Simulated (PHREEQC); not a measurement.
Predominance of As at 25 °C: total As 0.0007 mol/kgw, in an inert sodium salt; pH is set by adding NaOH or an inert acid, and the ionic strength runs from 0.10 to 0.25 mol/kgw over the map. No CO2 enters from the air. The second axis is pe, inside the stability field of water, with full redox equilibrium. Solids allowed: Arsenolite, As_native. Others were left out.  Each point names the form that holds most of the As.

Computed with PHREEQC (ion-association model, wateq4f.dat).

Problem. Which form predominates at each of these points? (1) pH 1, pe 1 (Eh 0.06 V); (2) pH 10, pe 7 (Eh 0.41 V); (3) pH 1, pe 18 (Eh 1.06 V); (4) pH 4, pe 12 (Eh 0.71 V); (5) pH 4, pe -2 (Eh -0.12 V).

Solution. (1) As_native (solid); (2) HAsO4-2; (3) H3AsO4 (aq); (4) H2AsO4-; (5) As_native (solid).

Phases and species missing from the database can't appear, and slow reactions may keep a real system off this map.
